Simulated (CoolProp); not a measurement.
A single-stage vapour-compression cycle with the fluid: evaporating at 254.15 K (dew point), condensing at 303.15 K (bubble point), superheat 0 K, subcooling 8 K, compressor efficiency 0.75, no pressure losses. The same conditions are run with several fluids, on thermodynamics alone (safety and materials aside).

The numbers come from the reference Helmholtz-energy equation of state of each fluid (R123: Younglove 1994; R236FA: Pan 2012; hydrogen chloride: Thol 2018; R1234yf: Lemmon 2022; R141b: Lemmon 2006; fluoroethane (R161): Wu 2012) in CoolProp.

Task: Rank R123, R236FA, hydrogen chloride, R1234yf, R141b, fluoroethane (R161) by cooling COP, highest first.

Result: R141b (3.51), R123 (3.46), fluoroethane (R161) (3.34), R236FA (3.26), R1234yf (3.18), hydrogen chloride (2.85)

```csv
fluid,pressure ratio,discharge temperature (K),refrigerating effect (kJ/kg),volumetric capacity (kJ/m³)
R123,8.65,321.9,148,137
R236FA,6.97,306.3,119,403
hydrogen chloride,3.48,381.3,268,8580
R1234yf,4.99,309.6,121,1100
R141b,8.62,332.5,200,122
fluoroethane (R161),4.77,341.7,316,1690
```
